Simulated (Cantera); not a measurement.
Reactions in the system Cr-N-O

Standard-state values (1 bar) from the NASA 1993 polynomials, evaluated with Cantera. Values are per mole of reaction as written; species without (g) are pure solids or liquids, kept so even where they would boil at 1 bar.

Cr + NO₂(g) = CrN + 2 O(g)

| T (K) | ΔH° (kJ) | ΔS° (J/K) | ΔG° (kJ) | log10 K |
|---|---|---|---|---|
| 1323 | 362.2 | 122.8 | 199.8 | -7.89 |
| 1373 | 362.4 | 122.9 | 193.6 | -7.37 |
| 1423 | 362.5 | 123.0 | 187.5 | -6.88 |
| 1473 | 362.6 | 123.1 | 181.3 | -6.43 |
| 1523 | 362.6 | 123.1 | 175.2 | -6.01 |
| 1573 | 362.6 | 123.1 | 169.0 | -5.61 |
| 1623 | 362.6 | 123.1 | 162.8 | -5.24 |
| 1673 | 362.4 | 123.0 | 156.7 | -4.89 |

Cr₂O₃ + 4 N₂(g) = 2 CrN + 3 N₂O(g)

```json
[
 {"T (K)": "1323", "ΔH° (kJ)": "1153.6", "ΔS° (J/K)": "-105.3", "ΔG° (kJ)": "1293.0", "log10 K": "-51.05"},
 {"T (K)": "1373", "ΔH° (kJ)": "1154.5", "ΔS° (J/K)": "-104.7", "ΔG° (kJ)": "1298.2", "log10 K": "-49.39"},
 {"T (K)": "1423", "ΔH° (kJ)": "1155.3", "ΔS° (J/K)": "-104.1", "ΔG° (kJ)": "1303.4", "log10 K": "-47.84"},
 {"T (K)": "1473", "ΔH° (kJ)": "1156.2", "ΔS° (J/K)": "-103.5", "ΔG° (kJ)": "1308.6", "log10 K": "-46.40"},
 {"T (K)": "1523", "ΔH° (kJ)": "1157.1", "ΔS° (J/K)": "-102.9", "ΔG° (kJ)": "1313.8", "log10 K": "-45.06"},
 {"T (K)": "1573", "ΔH° (kJ)": "1158.0", "ΔS° (J/K)": "-102.3", "ΔG° (kJ)": "1318.9", "log10 K": "-43.80"},
 {"T (K)": "1623", "ΔH° (kJ)": "1159.0", "ΔS° (J/K)": "-101.7", "ΔG° (kJ)": "1324.0", "log10 K": "-42.61"},
 {"T (K)": "1673", "ΔH° (kJ)": "1160.0", "ΔS° (J/K)": "-101.1", "ΔG° (kJ)": "1329.1", "log10 K": "-41.50"}
]
```
